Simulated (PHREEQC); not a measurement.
Part of a PHREEQC output (ion-association model, wateq4f.dat) (species under 1e-09 mol/kgw left out):

```
Initial solution 1.

-----------------------------Solution composition------------------------------

	Elements           Molality       Moles

	Mn(2)             2.500e-02   2.500e-02
	S(6)              2.500e-02   2.500e-02

----------------------------Description of solution----------------------------

                                       pH  =   6.459      Charge balance
                                       pe  =   4.000
                        Activity of water  =   0.999
                 Ionic strength (mol/kgw)  =   6.464e-02
                       Mass of water (kg)  =   1.000e+00
                 Total alkalinity (eq/kg)  =   8.759e-17
                       Temperature (°C)  =  25.00
                  Electrical balance (eq)  =   1.689e-12
 Percent error, 100*(Cat-|An|)/(Cat+|An|)  =   0.00
                               Iterations  =   5
                                  Total H  = 1.110124e+02
                                  Total O  = 5.560622e+01

----------------------------Distribution of species----------------------------

                                               Log       Log       Log    mole V
   Species          Molality    Activity  Molality  Activity     Gamma  cm³/mol

   H+              4.119e-07   3.473e-07    -6.385    -6.459    -0.074      0.00
   OH-             3.629e-08   2.880e-08    -7.440    -7.541    -0.100     (0)
   H2O             5.551e+01   9.993e-01     1.744    -0.000     0.000     18.07
Mn(2)         2.500e-02
   Mn+2            1.616e-02   7.293e-03    -1.792    -2.137    -0.346     (0)
   MnSO4           8.839e-03   8.972e-03    -2.054    -2.047     0.006     (0)
   MnOH+           6.658e-07   5.394e-07    -6.177    -6.268    -0.091     (0)
S(6)          2.500e-02
   SO4-2           1.616e-02   6.918e-03    -1.792    -2.160    -0.368     (0)
   MnSO4           8.839e-03   8.972e-03    -2.054    -2.047     0.006     (0)
   HSO4-           2.902e-07   2.336e-07    -6.537    -6.632    -0.094     (0)

------------------------------Saturation indices-------------------------------

  Phase               SI** log IAP   log K(298 K,   1 atm)

  Birnessite      -11.90     31.70   43.60  MnO2
  H2(g)           -20.92    -24.07   -3.15  H2
  H2O(g)           -1.51     -0.00    1.51  H2O
  Hausmannite      -7.77     53.26   61.03  Mn3O4
  Manganite        -4.10     21.24   25.34  MnOOH
  MnSO4            -6.97     -4.30    2.67  MnSO4
  Nsutite         -10.86     31.70   42.56  MnO2
  O2(g)           -41.35    -44.24   -2.89  O2
  Pyrochroite      -4.42     10.78   15.20  Mn(OH)2
  Pyrolusite       -9.68     31.70   41.38  MnO2

**For a gas, SI = log10(fugacity). Fugacity = pressure * phi / 1 atm.
  For ideal gases, phi = 1.
```

### Question
What share of the S does its main species hold, and what mean charge does dissolved S carry?

### Answer
SO4-2 holds 65 % of the S; over all its species the charge per S is -1.29.

This is a speciation only: nothing precipitates in the calculation. Species that the database lacks are ignored. Rows of some solids may be left out of the saturation table. The pe isn't typed and stays at its default of 4, so the indices of metals, sulfur and redox gases mean little.
